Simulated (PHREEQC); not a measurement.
PHREEQC input (ion-association model, wateq4f.dat):

```
SOLUTION 1
  temp 60
  units mol/kgw
  pH 7 charge
  As(5) 0.065
  Na 0.13
  S(6) 0.11
  Cs 0.22
  N(5) 0.005
  Ca 0.0025
END
```

Output (species under 1e-08 mol/kgw left out):

```
Initial solution 1.

-----------------------------Solution composition------------------------------

	Elements           Molality       Moles

	As(5)             6.500e-02   6.500e-02
	Ca                2.500e-03   2.500e-03
	Cs                2.200e-01   2.200e-01
	N(5)              5.000e-03   5.000e-03
	Na                1.300e-01   1.300e-01
	S(6)              1.100e-01   1.100e-01

----------------------------Description of solution----------------------------

                                       pH  =   8.612      Charge balance
                                       pe  =   4.000
                        Activity of water  =   0.991
                 Ionic strength (mol/kgw)  =   5.020e-01
                       Mass of water (kg)  =   1.000e+00
                 Total alkalinity (eq/kg)  =   6.500e-02
                       Temperature (°C)  =  60.00
                  Electrical balance (eq)  =   4.718e-16
 Percent error, 100*(Cat-|An|)/(Cat+|An|)  =   0.00
                               Iterations  =   7
                                  Total H  = 1.110776e+02
                                  Total O  = 5.622128e+01

----------------------------Distribution of species----------------------------

                                               Log       Log       Log    mole V
   Species          Molality    Activity  Molality  Activity     Gamma  cm³/mol

   OH-             6.127e-05   3.765e-05    -4.213    -4.424    -0.211     (0)
   H2O             5.551e+01   9.912e-01     1.744    -0.004     0.000     18.32
As(5)         6.500e-02
   HAsO4-2         6.361e-02   1.686e-02    -1.196    -1.773    -0.577     (0)
   H2AsO4-         7.241e-04   5.195e-04    -3.140    -3.284    -0.144     (0)
   AsO4-3          6.628e-04   3.341e-05    -3.179    -4.476    -1.298     (0)
Ca            2.500e-03
   CaSO4           1.256e-03   1.410e-03    -2.901    -2.851     0.050     (0)
   Ca+2            1.244e-03   2.948e-04    -2.905    -3.531    -0.625     (0)
   CaOH+           2.866e-08   1.984e-08    -7.543    -7.702    -0.160     (0)
Cs            2.200e-01
   Cs+             2.200e-01   1.579e-01    -0.658    -0.802    -0.144     (0)
N(5)          5.000e-03
   NO3-            5.000e-03   2.971e-03    -2.301    -2.527    -0.226     (0)
Na            1.300e-01
   Na+             1.169e-01   8.074e-02    -0.932    -1.093    -0.161     (0)
   NaSO4-          1.305e-02   8.831e-03    -1.884    -2.054    -0.170     (0)
S(6)          1.100e-01
   SO4-2           9.569e-02   1.789e-02    -1.019    -1.747    -0.728     (0)
   NaSO4-          1.305e-02   8.831e-03    -1.884    -2.054    -0.170     (0)
   CaSO4           1.256e-03   1.410e-03    -2.901    -2.851     0.050     (0)
   HSO4-           1.540e-08   1.001e-08    -7.812    -8.000    -0.187     (0)

------------------------------Saturation indices-------------------------------

  Phase               SI** log IAP   log K(333 K,   1 atm)

  As2O5(cr)       -26.57    -18.92    7.65  As2O5
  Ca3(AsO4)2:4w    -0.65    -19.56  -18.91  Ca3(AsO4)2:4H2O
  Gypsum           -0.63     -5.29   -4.65  CaSO4:2H2O
  H2(g)           -25.22    -28.51   -3.29  H2
  H2O(g)           -0.70     -0.00    0.70  H2O
  Mirabilite       -4.32     -3.97    0.35  Na2SO4:10H2O
  O2(g)           -22.20    -25.26   -3.06  O2
  Portlandite      -6.73     13.69   20.41  Ca(OH)2
  Thenardite       -3.71     -3.93   -0.22  Na2SO4

**For a gas, SI = log10(fugacity). Fugacity = pressure * phi / 1 atm.
  For ideal gases, phi = 1.
```

No solid was allowed to form. Away from 25 °C the constants follow the database's enthalpies or fits; those with neither stay at their 25 °C values. The database has no arsenate complexes of Ca. Rows of some solids may be left out of the saturation table. The pe isn't typed and stays at its default of 4, so the indices of metals, sulfur and redox gases mean little. Solids whose constants lack an enthalpy keep their 25 °C log K in the table.
